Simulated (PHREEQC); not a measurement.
PHREEQC input (ion-association model, wateq4f.dat):

```
SOLUTION 1
  temp 25
  units mol/kgw
  pH 7 charge
  Cl 0.0728
  Ca 0.0039
  S(6) 0.29
  Mn(2) 0.29
END
```

Output (species under 1e-08 mol/kgw left out):

```
Initial solution 1.

-----------------------------Solution composition------------------------------

	Elements           Molality       Moles

	Ca                3.900e-03   3.900e-03
	Cl                7.280e-02   7.280e-02
	Mn(2)             2.900e-01   2.900e-01
	S(6)              2.900e-01   2.900e-01

----------------------------Description of solution----------------------------

                                       pH  =   1.852      Charge balance
                                       pe  =   4.000
                        Activity of water  =   0.991
                 Ionic strength (mol/kgw)  =   6.191e-01
                       Mass of water (kg)  =   1.000e+00
                 Total alkalinity (eq/kg)  =  -6.500e-02
                       Temperature (°C)  =  25.00
                  Electrical balance (eq)  =  -1.135e-14
 Percent error, 100*(Cat-|An|)/(Cat+|An|)  =  -0.00
                               Iterations  =   9
                                  Total H  = 1.110774e+02
                                  Total O  = 5.666622e+01

----------------------------Distribution of species----------------------------

                                               Log       Log       Log    mole V
   Species          Molality    Activity  Molality  Activity     Gamma  cm³/mol

   H+              1.856e-02   1.406e-02    -1.731    -1.852    -0.121      0.00
   H2O             5.551e+01   9.908e-01     1.744    -0.004     0.000     18.07
Ca            3.900e-03
   Ca+2            1.870e-03   4.718e-04    -2.728    -3.326    -0.598     (0)
   CaSO4           1.800e-03   2.075e-03    -2.745    -2.683     0.062     (0)
   CaHSO4+         2.305e-04   1.710e-04    -3.637    -3.767    -0.130     (0)
Cl            7.280e-02
   Cl-             6.366e-02   4.004e-02    -1.196    -1.398    -0.201     (0)
   MnCl+           8.954e-03   5.983e-03    -2.048    -2.223    -0.175     (0)
   MnCl2           9.067e-05   1.046e-04    -4.043    -3.981     0.062     (0)
   MnCl3-          1.725e-06   1.153e-06    -5.763    -5.938    -0.175     (0)
Mn(2)         2.900e-01
   Mn+2            1.562e-01   3.668e-02    -0.806    -1.436    -0.629     (0)
   MnSO4           1.247e-01   1.438e-01    -0.904    -0.842     0.062     (0)
   MnCl+           8.954e-03   5.983e-03    -2.048    -2.223    -0.175     (0)
   MnCl2           9.067e-05   1.046e-04    -4.043    -3.981     0.062     (0)
   MnCl3-          1.725e-06   1.153e-06    -5.763    -5.938    -0.175     (0)
S(6)          2.900e-01
   MnSO4           1.247e-01   1.438e-01    -0.904    -0.842     0.062     (0)
   SO4-2           1.170e-01   2.205e-02    -0.932    -1.657    -0.725     (0)
   HSO4-           4.620e-02   3.014e-02    -1.335    -1.521    -0.186     (0)
   CaSO4           1.800e-03   2.075e-03    -2.745    -2.683     0.062     (0)
   CaHSO4+         2.305e-04   1.710e-04    -3.637    -3.767    -0.130     (0)

------------------------------Saturation indices-------------------------------

  Phase               SI** log IAP   log K(298 K,   1 atm)

  Birnessite      -29.64     13.96   43.60  MnO2
  Gypsum           -0.41     -4.99   -4.58  CaSO4:2H2O
  H2(g)           -11.70    -14.85   -3.15  H2
  H2O(g)           -1.51     -0.00    1.51  H2O
  Hausmannite     -42.54     18.49   61.03  Mn3O4
  Manganite       -17.23      8.11   25.34  MnOOH
  MnCl2:4H2O       -6.96     -4.25    2.71  MnCl2:4H2O
  MnSO4            -5.76     -3.09    2.67  MnSO4
  Nsutite         -28.60     13.96   42.56  MnO2
  O2(g)           -59.79    -62.68   -2.89  O2
  Portlandite     -22.43      0.37   22.80  Ca(OH)2
  Pyrochroite     -12.94      2.26   15.20  Mn(OH)2
  Pyrolusite      -27.42     13.96   41.38  MnO2

**For a gas, SI = log10(fugacity). Fugacity = pressure * phi / 1 atm.
  For ideal gases, phi = 1.
```

No solid was allowed to form. Rows of some solids may be left out of the saturation table. The pe isn't typed and stays at its default of 4, so the indices of metals, sulfur and redox gases mean little.
